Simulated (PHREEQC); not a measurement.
Part of a PHREEQC output (ion-association model, phreeqc.dat) (species under 1e-09 mol/kgw left out):

```
Initial solution 1.

-----------------------------Solution composition------------------------------

	Elements           Molality       Moles

	Cl                2.100e-02   2.100e-02
	Cu(2)             5.700e-02   5.700e-02
	N(5)              1.140e-01   1.140e-01
	Na                3.400e-03   3.400e-03
	S(6)              1.700e-03   1.700e-03

----------------------------Description of solution----------------------------

                                       pH  =   1.782      Charge balance
                                       pe  =   4.000
    Specific Conductance (µS/cm,  20°C)  = 15502
                        Density (g/cm³)  =   1.00755
                               Volume (L)  =   1.00412
                        Activity of water  =   0.996
                 Ionic strength (mol/kgw)  =   1.921e-01
                       Mass of water (kg)  =   1.000e+00
                 Total alkalinity (eq/kg)  =  -2.100e-02
                       Temperature (°C)  =  20.00
                  Electrical balance (eq)  =   1.881e-12
 Percent error, 100*(Cat-|An|)/(Cat+|An|)  =   0.00
                               Iterations  =   7
                                  Total H  = 1.110334e+02
                                  Total O  = 5.585502e+01

----------------------------Distribution of species----------------------------

                                               Log       Log       Log    mole V
   Species          Molality    Activity  Molality  Activity     Gamma  cm³/mol

   H+              2.063e-02   1.651e-02    -1.686    -1.782    -0.097      0.00
   H2O             5.551e+01   9.963e-01     1.744    -0.002     0.000     18.05
Cl            2.100e-02
   Cl-             2.021e-02   1.456e-02    -1.694    -1.837    -0.142     18.27
   CuCl+           7.836e-04   5.666e-04    -3.106    -3.247    -0.141      2.49
   CuCl2           4.012e-06   4.193e-06    -5.397    -5.377     0.019     24.79
Cu(2)         5.700e-02
   Cu+2            5.553e-02   1.855e-02    -1.255    -1.732    -0.476    -25.77
   CuCl+           7.836e-04   5.666e-04    -3.106    -3.247    -0.141      2.49
   CuSO4           6.775e-04   7.081e-04    -3.169    -3.150     0.019     12.42
   CuCl2           4.012e-06   4.193e-06    -5.397    -5.377     0.019     24.79
   CuOH+           1.548e-08   1.119e-08    -7.810    -7.951    -0.141     (0)
N(5)          1.140e-01
   NO3-            1.140e-01   7.980e-02    -0.943    -1.098    -0.155     29.37
Na            3.400e-03
   Na+             3.397e-03   2.553e-03    -2.469    -2.593    -0.124     -1.21
   NaSO4-          3.198e-06   2.399e-06    -5.495    -5.620    -0.125     17.54
S(6)          1.700e-03
   CuSO4           6.775e-04   7.081e-04    -3.169    -3.150     0.019     12.42
   SO4-2           6.468e-04   1.937e-04    -3.189    -3.713    -0.524     15.26
   HSO4-           3.725e-04   2.794e-04    -3.429    -3.554    -0.125     40.26
   NaSO4-          3.198e-06   2.399e-06    -5.495    -5.620    -0.125     17.54

------------------------------Saturation indices-------------------------------

  Phase               SI** log IAP   log K(293 K,   1 atm)

  H2(g)           -11.60    -14.69   -3.09  H2
  H2O(g)           -1.64     -0.00    1.63  H2O
  Halite           -6.00     -4.43    1.57  NaCl
  O2(g)           -61.79    -64.64   -2.85  O2

**For a gas, SI = log10(fugacity). Fugacity = pressure * phi / 1 atm.
  For ideal gases, phi = 1.
```

**Question.** What share of the S does its main species hold, and what mean charge does dissolved S carry?

**Answer.** CuSO4 holds 40 % of the S; over all its species the charge per S is -0.98.

This is a speciation only: nothing precipitates in the calculation. Rows of some solids may be left out of the saturation table. The pe isn't typed and stays at its default of 4, so the indices of metals, sulfur and redox gases mean little.
